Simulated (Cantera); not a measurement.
## Al + NH₃ + CO (metals in furnace atmospheres)

Feed: 1 mol Al, 2.2 mol NH₃, 5.4 mol CO, at 12000 Torr.

Cantera equilibrium calculation (NASA polynomials, part measured and part estimated; ideal gas, pure solids and liquids). Candidate condensed phases: Al, AlN, Al₂O₃, C, C₆H₆, C₇H₈, C₈H₁₈, H₂O; 148 gas species. Gases not in the tables: Al(OH)₃. The numbers say what is thermodynamically allowed, not how fast it happens.

From 1248 K to 1848 K the condensed part is Al₂O₃(s) + C(graphite).

```json
[
 {"T (K)": "1248", "log p CO": "0.83", "log p H₂": "0.75", "log p N₂": "0.36", "log p H₂O": "-0.24", "log p CO₂": "-0.35", "log p CH₄": "-0.45", "n Al₂O₃(s)": "0.500", "n C(graphite)": "1.82"},
 {"T (K)": "1348", "log p CO": "0.86", "log p H₂": "0.77", "log p N₂": "0.34", "log p H₂O": "-0.60", "log p CO₂": "-0.81", "log p CH₄": "-0.69", "n Al₂O₃(s)": "0.500", "n C(graphite)": "1.60"},
 {"T (K)": "1448", "log p CO": "0.87", "log p H₂": "0.79", "log p N₂": "0.33", "log p H₂O": "-0.94", "log p CO₂": "-1.23", "log p CH₄": "-0.90", "n Al₂O₃(s)": "0.500", "n C(graphite)": "1.52"},
 {"T (K)": "1548", "log p CO": "0.87", "log p H₂": "0.79", "log p N₂": "0.33", "log p H₂O": "-1.24", "log p CO₂": "-1.61", "log p CH₄": "-1.10", "n Al₂O₃(s)": "0.500", "n C(graphite)": "1.50"},
 {"T (K)": "1648", "log p CO": "0.88", "log p H₂": "0.80", "log p N₂": "0.33", "log p H₂O": "-1.51", "log p CO₂": "-1.94", "log p CH₄": "-1.28", "n Al₂O₃(s)": "0.500", "n C(graphite)": "1.49"},
 {"T (K)": "1748", "log p CO": "0.88", "log p H₂": "0.80", "log p N₂": "0.33", "log p H₂O": "-1.76", "log p CO₂": "-2.24", "log p CH₄": "-1.44", "n Al₂O₃(s)": "0.500", "n C(graphite)": "1.48"},
 {"T (K)": "1848", "log p CO": "0.88", "log p H₂": "0.80", "log p N₂": "0.32", "log p H₂O": "-1.97", "log p CO₂": "-2.50", "log p CH₄": "-1.58", "n Al₂O₃(s)": "0.500", "n C(graphite)": "1.48"}
]
```
log p: log10 of the partial pressure in bar; n: condensed amount in mol.
